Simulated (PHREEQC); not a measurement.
Consider water at 23 °C with 0.0017 mol/kgw CsOH, 0.011 mol/kgw CO2 and 0.15 mol/kgw K3PO4. Closed to the air; pH follows from the charge balance.

Model: ion-association model, wateq4f.dat, run in PHREEQC.

Each row changes one thing in this solution. This is a speciation only: nothing precipitates in the calculation.

```json
[
 {"case": "as made", "pH": "12.01", "ionic strength (mol/kgw)": "0.834", "PO4-3 (mol/kgw)": "0.115", "HPO4-2 (mol/kgw)": "0.0305", "KHPO4- (mol/kgw)": "0.00440", "HCO3- (mol/kgw)": "6.96e-5"},
 {"case": "K3PO4 from 0.15 to 0.225 mol/kgw", "pH": "12.11", "ionic strength (mol/kgw)": "1.27", "PO4-3 (mol/kgw)": "0.186", "HPO4-2 (mol/kgw)": "0.0332", "KHPO4- (mol/kgw)": "0.00620", "HCO3- (mol/kgw)": "5.10e-5"},
 {"case": "CsOH left out", "pH": "11.99", "ionic strength (mol/kgw)": "0.830", "PO4-3 (mol/kgw)": "0.114", "HPO4-2 (mol/kgw)": "0.0315", "KHPO4- (mol/kgw)": "0.00455", "HCO3- (mol/kgw)": "7.24e-5"},
 {"case": "CsOH replaced by CsI at the same molality", "pH": "11.99", "ionic strength (mol/kgw)": "0.832", "PO4-3 (mol/kgw)": "0.114", "HPO4-2 (mol/kgw)": "0.0315", "KHPO4- (mol/kgw)": "0.00455", "HCO3- (mol/kgw)": "7.25e-5"},
 {"case": "temperature from 23 to 45 °C", "pH": "11.62", "ionic strength (mol/kgw)": "0.806", "PO4-3 (mol/kgw)": "0.102", "HPO4-2 (mol/kgw)": "0.0419", "KHPO4- (mol/kgw)": "0.00573", "HCO3- (mol/kgw)": "0.000117"},
 {"case": "CsOH from 0.0017 to 0.00153 mol/kgw", "pH": "12.01", "ionic strength (mol/kgw)": "0.834", "PO4-3 (mol/kgw)": "0.115", "HPO4-2 (mol/kgw)": "0.0306", "KHPO4- (mol/kgw)": "0.00442", "HCO3- (mol/kgw)": "6.99e-5"},
 {"case": "temperature from 23 to 60 °C", "pH": "11.37", "ionic strength (mol/kgw)": "0.785", "PO4-3 (mol/kgw)": "0.0930", "HPO4-2 (mol/kgw)": "0.0504", "KHPO4- (mol/kgw)": "0.00660", "HCO3- (mol/kgw)": "0.000179"},
 {"case": "temperature from 23 to 50 °C", "pH": "11.53", "ionic strength (mol/kgw)": "0.799", "PO4-3 (mol/kgw)": "0.0992", "HPO4-2 (mol/kgw)": "0.0447", "KHPO4- (mol/kgw)": "0.00603", "HCO3- (mol/kgw)": "0.000135"}
]
```

The ionic strength passes 0.7 mol/kgw, the rough limit of the ion-association models, in every such run. Complexes and solids missing from the database can't appear. H3PO4, which wateq4f.dat lacks, is added to it with the constant of phreeqc.dat. At this temperature some constants are extrapolated from 25 °C, and those without enthalpy data are left unchanged.
